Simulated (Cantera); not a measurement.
# Reactions in the system H-O-Ti

Standard-state values (1 bar) from the NASA 1993 polynomials, evaluated with Cantera. Values are per mole of reaction as written; species without (g) are pure solids or liquids, kept so even where they would boil at 1 bar.

Ti3O5 + 2 H2O(g) ⇌ 4 OH(g) + 3 TiO(g)

| T (K) | ΔH° (kJ) | ΔS° (J/K) | ΔG° (kJ) | log10 K |
|---|---|---|---|---|
| 300 | 3263.4 | 928.3 | 2984.9 | -519.71 |
| 998 | 3223.6 | 857.6 | 2367.8 | -123.93 |
| 1098 | 3217.8 | 852.0 | 2282.3 | -108.57 |
| 1198 | 3211.4 | 846.4 | 2197.4 | -95.81 |
| 1298 | 3204.5 | 840.9 | 2113.0 | -85.03 |
| 1398 | 3197.1 | 835.4 | 2029.2 | -75.82 |
| 1498 | 3189.2 | 829.9 | 1945.9 | -67.85 |

4 Ti + 3 H2O2(g) ⇌ 2 Ti2O3 + 3 H2(g)

```json
[
 {"T (K)": "300", "ΔH° (kJ)": "-2632.6", "ΔS° (J/K)": "-279.0", "ΔG° (kJ)": "-2548.9", "log10 K": "443.80", "condensed phases": "Ti(α), Ti2O3(s)"},
 {"T (K)": "998", "ΔH° (kJ)": "-2575.2", "ΔS° (J/K)": "-180.0", "ΔG° (kJ)": "-2395.6", "log10 K": "125.38", "condensed phases": "Ti(α), Ti2O3(s)"},
 {"T (K)": "1098", "ΔH° (kJ)": "-2569.8", "ΔS° (J/K)": "-174.8", "ΔG° (kJ)": "-2377.9", "log10 K": "113.12", "condensed phases": "Ti(α), Ti2O3(s)"},
 {"T (K)": "1198", "ΔH° (kJ)": "-2580.1", "ΔS° (J/K)": "-183.7", "ΔG° (kJ)": "-2360.1", "log10 K": "102.90", "condensed phases": "Ti(β), Ti2O3(s)"},
 {"T (K)": "1298", "ΔH° (kJ)": "-2572.5", "ΔS° (J/K)": "-177.6", "ΔG° (kJ)": "-2342.0", "log10 K": "94.25", "condensed phases": "Ti(β), Ti2O3(s)"},
 {"T (K)": "1398", "ΔH° (kJ)": "-2565.6", "ΔS° (J/K)": "-172.4", "ΔG° (kJ)": "-2324.5", "log10 K": "86.85", "condensed phases": "Ti(β), Ti2O3(s)"},
 {"T (K)": "1498", "ΔH° (kJ)": "-2559.3", "ΔS° (J/K)": "-168.1", "ΔG° (kJ)": "-2307.5", "log10 K": "80.46", "condensed phases": "Ti(β), Ti2O3(s)"}
]
```
